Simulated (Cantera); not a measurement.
A closed system holds: 1 mol CHF₃, 0.024 mol Si, equilibrated at 2250 K and 100000 Pa.

Equilibrium computed with Cantera from the NASA thermochemical tables; the gas is ideal and each condensed phase is pure. Candidate condensed phases: C, C₆H₆, C₇H₈, C₈H₁₈, Si, SiC; 113 gas species. The tables' values for C₂F₄ are old estimates; treat these amounts as uncertain. Gases not in the tables: C₂F₆ and larger saturated fluorocarbons. Rates play no part.

Base state: HF 0.650, CF₄ 0.285, CF₂ 0.0372, SiF₄ 0.0156, F 0.00687, CF₃ 0.00507, CF 9.49e-5, CHF₃ 4.99e-5 (mole fractions); condensed: C(graphite).

**Question.** What changes in the equilibrium state with this change: temperature from 2250 K to 2648 K?

**Answer.** 
```csv
species,before,after
HF,0.650,0.554
CF₂,0.0372,0.218
CF₄,0.285,0.124
F,0.00687,0.0714
CF₃,0.00507,0.0163
SiF₄,0.0156,0.0133
CF,9.49e-5,0.00358
C₂F₂,1.23e-6,3.94e-5
SiF₃,4.05e-6,4.31e-5
H,5.29e-6,5.04e-5
"C(graphite), mol",0.496,0.347
```
The tables' values for SiF₃, C₂F₄ are old estimates; treat these amounts as uncertain.
